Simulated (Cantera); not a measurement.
A perfectly stirred reactor is fed with C2H4 : O2 : N2 = 0.022 : 0.009 : 1 (molar parts), equivalence ratio 7.3, at 1.00 bar; it is held at 1173 K, and followed from long to short residence time.

Cantera simulation using GRI-Mech 3.0 (53 species, 325 reactions); the numbers are that mechanism's predictions, not measurements. GRI-Mech 3.0 was tuned for natural gas; its chemistry of ethylene as a main component is partial and can be far from experiment. GRI-Mech 3.0 stops at C3 and has no aromatics, soot or wall deposition, so with more carbon than oxygen in the feed, carbon stays in small species such as C2H2 where larger ones or solid carbon would form.

Q: What does this change do: temperature 1173 to 975 K?

A: 
```json
[
 {"quantity": "x(C2H4) at τ = 0.860 s", "before": "0.00558", "after": "0.0135"},
 {"quantity": "x(O2) at τ = 0.860 s", "before": "0.000309", "after": "0.000551"},
 {"quantity": "x(C2H) at τ = 0.860 s", "before": "9.63e-11", "after": "1.68e-12"},
 {"quantity": "x(C2H6) at τ = 0.860 s", "before": "8.22e-5", "after": "0.000354"},
 {"quantity": "x(NO) at τ = 0.860 s", "before": "1.51e-10", "after": "2.09e-12"},
 {"quantity": "x(C2H4) at τ = 15.0 ms", "before": "0.0129", "after": "0.0169"},
 {"quantity": "x(O2) at τ = 15.0 ms", "before": "0.00201", "after": "0.00322"},
 {"quantity": "x(C2H) at τ = 15.0 ms", "before": "7.13e-10", "after": "1.61e-11"},
 {"quantity": "x(C2H6) at τ = 15.0 ms", "before": "0.000311", "after": "0.000174"},
 {"quantity": "x(NO) at τ = 15.0 ms", "before": "1.04e-9", "after": "1.77e-11"}
]
```

Q: What does this change do: pressure from 1.00 bar to 9.60 bar?

A: 
```json
[
 {"quantity": "x(C2H4) at τ = 0.860 s", "before": "0.00558", "after": "0.00788"},
 {"quantity": "x(O2) at τ = 0.860 s", "before": "0.000309", "after": "9.75e-5"},
 {"quantity": "x(C2H) at τ = 0.860 s", "before": "9.63e-11", "after": "7.41e-12"},
 {"quantity": "x(C2H6) at τ = 0.860 s", "before": "8.22e-5", "after": "0.000194"},
 {"quantity": "x(NO) at τ = 0.860 s", "before": "1.51e-10", "after": "1.29e-11"},
 {"quantity": "x(C2H4) at τ = 15.0 ms", "before": "0.0129", "after": "0.0120"},
 {"quantity": "x(O2) at τ = 15.0 ms", "before": "0.00201", "after": "0.000845"},
 {"quantity": "x(C2H) at τ = 15.0 ms", "before": "7.13e-10", "after": "6.63e-11"},
 {"quantity": "x(C2H6) at τ = 15.0 ms", "before": "0.000311", "after": "0.000372"},
 {"quantity": "x(NO) at τ = 15.0 ms", "before": "1.04e-9", "after": "7.04e-11"}
]
```

Q: What does this change do: C2H4 0.022 to 0.0089 parts?

A: 
```json
[
 {"quantity": "x(C2H4) at τ = 0.860 s", "before": "0.00558", "after": "0.00120"},
 {"quantity": "x(O2) at τ = 0.860 s", "before": "0.000309", "after": "0.000610"},
 {"quantity": "x(C2H) at τ = 0.860 s", "before": "9.63e-11", "after": "7.18e-11"},
 {"quantity": "x(C2H6) at τ = 0.860 s", "before": "8.22e-5", "after": "3.37e-5"},
 {"quantity": "x(NO) at τ = 0.860 s", "before": "1.51e-10", "after": "1.01e-9"},
 {"quantity": "x(C2H4) at τ = 15.0 ms", "before": "0.0129", "after": "0.00394"},
 {"quantity": "x(O2) at τ = 15.0 ms", "before": "0.00201", "after": "0.00336"},
 {"quantity": "x(C2H) at τ = 15.0 ms", "before": "7.13e-10", "after": "6.05e-10"},
 {"quantity": "x(C2H6) at τ = 15.0 ms", "before": "0.000311", "after": "0.000129"},
 {"quantity": "x(NO) at τ = 15.0 ms", "before": "1.04e-9", "after": "3.18e-9"}
]
```
